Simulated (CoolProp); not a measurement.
A simple Rankine cycle with CF3OCH3 (HFE-143m): condensing at 291.15 K, boiler at 2.1 MPa, turbine inlet 365.5 K, turbine efficiency 0.65, pump efficiency 0.6, no recuperator. Each further row changes one setting.

The numbers come from the reference Helmholtz-energy equation of state, Akasaka 2012 in CoolProp.

```csv
case,thermal efficiency (%),net work (kJ/kg),heat in (kJ/kg),turbine exit temperature (K),volume ratio over the turbine
as stated,8.5,19.6,232,318.7,5.07
turbine inlet 385.5 K,8.6,22.3,260,342.1,4.82
condensing temperature 283.15 K,9.6,23.3,244,312.8,6.53
boiler pressure 1.47 MPa,6.9,17.0,246,333.8,3.29
turbine efficiency 0.55,7.0,16.2,232,321.9,5.14
```
